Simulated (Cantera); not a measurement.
A perfectly stirred reactor is fed with 7.40 % CH4, 19.5 % O2, 73.2 % N2, equivalence ratio 0.76, at 3750 Torr; it is adiabatic with a 650 K inlet, and is followed from long to short residence time, starting on the burning branch (τ in s: 0.035, 0.015, 0.0061, 0.0025, 0.0011, 0.00044, 0.00018, 7.6e-05, 3.1e-05, 1.3e-05, 5.4e-06).

Cantera simulation using GRI-Mech 3.0 (53 species, 325 reactions); the numbers are that mechanism's predictions, not measurements.

One state of this run: T (K) = 2193; x CH4 = 5.66e-6; x O2 = 0.0461; x H2O2 = 2.46e-7; x C2H = 2.69e-12; x CH2CO = 5.11e-10; x NO = 0.000635; x O = 0.000294. x: mole fraction; the columns are a selection and need not sum to one.

**Question.** Which value of τ (s) does it belong to?
(A) 0.015
(B) 7.6e-5
(C) 5.4e-6
(D) 0.0025

**Answer.** A, 0.015
